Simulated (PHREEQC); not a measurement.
PHREEQC input (ion-association model, phreeqc.dat):

```
SOLUTION 1
  temp 25
  units mol/kgw
  pH 7 charge
  F 0.69074
  N(-3) 0.23009
  Si 0.115
  P 0.021
END
```

Output:

```
Initial solution 1.

-----------------------------Solution composition------------------------------

	Elements           Molality       Moles

	F                 6.907e-01   6.907e-01
	N(-3)             2.301e-01   2.301e-01
	P                 2.100e-02   2.100e-02
	Si                1.150e-01   1.150e-01

----------------------------Description of solution----------------------------

                                       pH  =   2.081      Charge balance
                                       pe  =   4.000
    Specific Conductance (µS/cm,  25°C)  = 15781
                        Density (g/cm³)  =   1.00927
                               Volume (L)  =   1.01323
                        Activity of water  =   0.994
                 Ionic strength (mol/kgw)  =   3.550e-01
                       Mass of water (kg)  =   1.000e+00
                 Total alkalinity (eq/kg)  =  -4.817e-01
                       Temperature (°C)  =  25.00
                  Electrical balance (eq)  =  -1.997e-11
 Percent error, 100*(Cat-|An|)/(Cat+|An|)  =  -0.00
                               Iterations  =  12
                                  Total H  = 1.120025e+02
                                  Total O  = 5.559326e+01

----------------------------Distribution of species----------------------------

                                               Log       Log       Log    mole V
   Species          Molality    Activity  Molality  Activity     Gamma  cm³/mol

   H+              1.068e-02   8.290e-03    -1.971    -2.081    -0.110      0.00
   OH-             1.838e-12   1.213e-12   -11.736   -11.916    -0.180     -3.19
   H2O             5.551e+01   9.935e-01     1.744    -0.003     0.000     18.07
F             6.907e-01
   SiF6-2          1.142e-01   2.776e-02    -0.942    -1.557    -0.614     44.70
   HF              4.669e-03   5.066e-03    -2.331    -2.295     0.036     12.50
   F-              6.173e-04   4.075e-04    -3.209    -3.390    -0.180     -0.78
   HF2-            1.084e-05   7.922e-06    -4.965    -5.101    -0.136     22.59
H(0)          8.966e-16
   H2              4.483e-16   4.865e-16   -15.348   -15.313     0.036     28.61
N(-3)         2.301e-01
   NH4+            2.301e-01   1.438e-01    -0.638    -0.842    -0.204     18.33
   NH3             9.112e-09   9.888e-09    -8.040    -8.005     0.036     24.42
O(0)          0.000e+00
   O2              0.000e+00   0.000e+00   -61.795   -61.760     0.036     30.40
P             2.100e-02
   H2PO4-          1.166e-02   8.301e-03    -1.933    -2.081    -0.148     34.14
   H3PO4           9.336e-03   1.013e-02    -2.030    -1.994     0.036     47.41
   HPO4-2          2.558e-07   6.217e-08    -6.592    -7.206    -0.614      8.84
   PO4-3           1.156e-16   3.381e-18   -15.937   -17.471    -1.534    -18.80
Si            1.150e-01
   SiF6-2          1.142e-01   2.776e-02    -0.942    -1.557    -0.614     44.70
   H4SiO4          7.613e-04   8.261e-04    -3.118    -3.083     0.036     52.08
   H3SiO4-         2.176e-11   1.469e-11   -10.662   -10.833    -0.170     28.51
   H2SiO4-2        4.702e-22   1.206e-22   -21.328   -21.919    -0.591     (0)

------------------------------Saturation indices-------------------------------

  Phase               SI** log IAP   log K(298 K,   1 atm)

  Chalcedony        0.47     -3.08   -3.55  SiO2
  H2(g)           -12.21    -15.31   -3.10  H2
  H2O(g)           -1.51     -0.00    1.50  H2O
  NH3(g)           -9.80     -8.00    1.80  NH3
  O2(g)           -58.87    -61.76   -2.89  O2
  Quartz            0.90     -3.08   -3.98  SiO2
  SiO2(a)          -0.37     -3.08   -2.71  SiO2

**For a gas, SI = log10(fugacity). Fugacity = pressure * phi / 1 atm.
  For ideal gases, phi = 1.
```

This is a speciation only: nothing precipitates in the calculation. Saturation is exceeded, for instance for Quartz (slow to form), Chalcedony (slow to form); the values hold only as long as no solid forms. Complexes and solids missing from the database can't appear. SiF6-2 is the database's only silicon fluoride. Rows of some solids may be left out of the saturation table. The pe isn't typed and stays at its default of 4, so the indices of metals, sulfur and redox gases mean little. The printed conductance leaves out ions that have no diffusion coefficient in the database.
